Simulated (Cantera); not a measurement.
Feed: 1 mol Si, 5.5 mol HBr, held at 1375 K and 0.100 bar.

Method: chemical equilibrium by Gibbs-energy minimisation in Cantera with the NASA 1993 tables (ideal gas, pure condensed phases). Candidate condensed phases: Br2, Si; 19 gas species. The tables' values for SiBr3 are old estimates; treat these amounts as uncertain. The numbers say what is thermodynamically allowed, not how fast it happens.

Base state: HBr 0.444, H2 0.347, SiBr4 0.131, SiBr2 0.0571, SiBr3 0.0157, SiHBr3 0.00401, Br 0.00138, SiH2Br2 5.89e-5 (mole fractions); condensed: gas only.

Q: What changes in the equilibrium state with this change: pressure from 0.100 bar to 0.900 bar?

A: 
```tsv
species	before	after
H2	0.347	0.408
HBr	0.444	0.374
SiBr4	0.131	0.185
SiBr2	0.0571	0.0149
SiBr3	0.0157	0.00958
Br	0.00138	0.000356
SiH2Br2	5.89e-5	0.000163
SiHBr3	0.00401	0.00794
```

Q: What changes in the equilibrium state with this change: HBr from 5.5 to 20 mol?

A: 
| species | before | after |
|---|---|---|
| HBr | 0.444 | 0.838 |
| H2 | 0.347 | 0.104 |
| SiBr4 | 0.131 | 0.0486 |
| SiBr2 | 0.0571 | 0.00180 |
| SiBr3 | 0.0157 | 0.00170 |
| SiH2Br2 | 5.89e-5 | 5.57e-7 |
| SiHBr3 | 0.00401 | 0.000238 |
